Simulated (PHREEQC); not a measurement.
PHREEQC input (ion-association model, phreeqc.dat):

```
SOLUTION 1
  temp 15
  units mol/kgw
  pH 7 charge
  F 0.00075
  K 0.044
END
```

Output (species under 1e-12 mol/kgw left out):

```
Initial solution 1.

-----------------------------Solution composition------------------------------

	Elements           Molality       Moles

	F                 7.500e-04   7.500e-04
	K                 4.400e-02   4.400e-02

----------------------------Description of solution----------------------------

                                       pH  =  12.895      Charge balance
                                       pe  =   4.000
    Specific Conductance (µS/cm,  15°C)  = 8135
                        Density (g/cm³)  =   1.00137
                               Volume (L)  =   1.00110
                        Activity of water  =   0.999
                 Ionic strength (mol/kgw)  =   4.400e-02
                       Mass of water (kg)  =   1.000e+00
                 Total alkalinity (eq/kg)  =   4.325e-02
                       Temperature (°C)  =  15.00
                  Electrical balance (eq)  =  -2.429e-16
 Percent error, 100*(Cat-|An|)/(Cat+|An|)  =  -0.00
                               Iterations  =  10
                                  Total H  = 1.110557e+02
                                  Total O  = 5.554947e+01

----------------------------Distribution of species----------------------------

                                               Log       Log       Log    mole V
   Species          Molality    Activity  Molality  Activity     Gamma  cm³/mol

   OH-             4.325e-02   3.557e-02    -1.364    -1.449    -0.085     -4.43
   H2O             5.551e+01   9.985e-01     1.744    -0.001     0.000     18.03
F             7.500e-04
   F-              7.500e-04   6.169e-04    -3.125    -3.210    -0.085     -1.35
K             4.400e-02
   K+              4.400e-02   3.624e-02    -1.357    -1.441    -0.084      8.77

------------------------------Saturation indices-------------------------------

  Phase               SI** log IAP   log K(288 K,   1 atm)

  H2(g)           -33.82    -36.90   -3.07  H2
  H2O(g)           -1.77     -0.00    1.77  H2O
  O2(g)           -19.12    -21.93   -2.81  O2

**For a gas, SI = log10(fugacity). Fugacity = pressure * phi / 1 atm.
  For ideal gases, phi = 1.
```

Precipitation was switched off in this run. Rows of some solids may be left out of the saturation table. The pe isn't typed and stays at its default of 4, so the indices of metals, sulfur and redox gases mean little. Solids whose constants lack an enthalpy keep their 25 °C log K in the table.
